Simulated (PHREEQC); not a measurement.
Part of a PHREEQC output (ion-association model, phreeqc.dat) (species under 1e-09 mol/kgw left out):

```
Initial solution 1.

-----------------------------Solution composition------------------------------

	Elements           Molality       Moles

	B                 4.800e-02   4.800e-02
	Cu(2)             3.000e-03   3.000e-03
	N(5)              6.000e-03   6.000e-03
	S(6)              2.900e-03   2.900e-03

----------------------------Description of solution----------------------------

                                       pH  =   2.316      Charge balance
                                       pe  =   4.000
    Specific Conductance (µS/cm,   3°C)  = 1452
                        Density (g/cm³)  =   1.00187
                               Volume (L)  =   1.00194
                        Activity of water  =   0.999
                 Ionic strength (mol/kgw)  =   1.531e-02
                       Mass of water (kg)  =   1.000e+00
                 Total alkalinity (eq/kg)  =  -5.800e-03
                       Temperature (°C)  =   2.70
                  Electrical balance (eq)  =   1.658e-12
 Percent error, 100*(Cat-|An|)/(Cat+|An|)  =   0.00
                               Iterations  =   9
                                  Total H  = 1.111622e+02
                                  Total O  = 5.567982e+01

----------------------------Distribution of species----------------------------

                                               Log       Log       Log    mole V
   Species          Molality    Activity  Molality  Activity     Gamma  cm³/mol

   H+              5.355e-03   4.831e-03    -2.271    -2.316    -0.045      0.00
   H2O             5.551e+01   9.989e-01     1.744    -0.000     0.000     18.02
B             4.800e-02
   H3BO3           4.800e-02   4.817e-02    -1.319    -1.317     0.002     36.81
   H2BO3-          4.166e-09   3.696e-09    -8.380    -8.432    -0.052     (0)
Cu(2)         3.000e-03
   Cu+2            2.625e-03   1.670e-03    -2.581    -2.777    -0.196    -26.42
   CuSO4           3.745e-04   3.758e-04    -3.427    -3.425     0.002      9.03
   CuOH+           3.898e-09   3.454e-09    -8.409    -8.462    -0.053     (0)
N(5)          6.000e-03
   NO3-            6.000e-03   5.294e-03    -2.222    -2.276    -0.054     26.39
S(6)          2.900e-03
   SO4-2           2.080e-03   1.302e-03    -2.682    -2.885    -0.204      9.77
   HSO4-           4.450e-04   3.948e-04    -3.352    -3.404    -0.052     37.89
   CuSO4           3.745e-04   3.758e-04    -3.427    -3.425     0.002      9.03

------------------------------Saturation indices-------------------------------

  Phase               SI** log IAP   log K(275 K,   1 atm)

  H2(g)           -12.65    -15.68   -3.02  H2
  H2O(g)           -2.13     -0.00    2.13  H2O
  O2(g)           -66.11    -68.80   -2.69  O2

**For a gas, SI = log10(fugacity). Fugacity = pressure * phi / 1 atm.
  For ideal gases, phi = 1.
```

### Question
What share of the S does its main species hold, and what mean charge does dissolved S carry?

### Answer
SO4-2 holds 72 % of the S; over all its species the charge per S is -1.59.

This is a speciation only: nothing precipitates in the calculation. Species that the database lacks are ignored. Constants without temperature data keep their 25 °C values here. Rows of some solids may be left out of the saturation table. The pe isn't typed and stays at its default of 4, so the indices of metals, sulfur and redox gases mean little. Solids whose constants lack an enthalpy keep their 25 °C log K in the table.
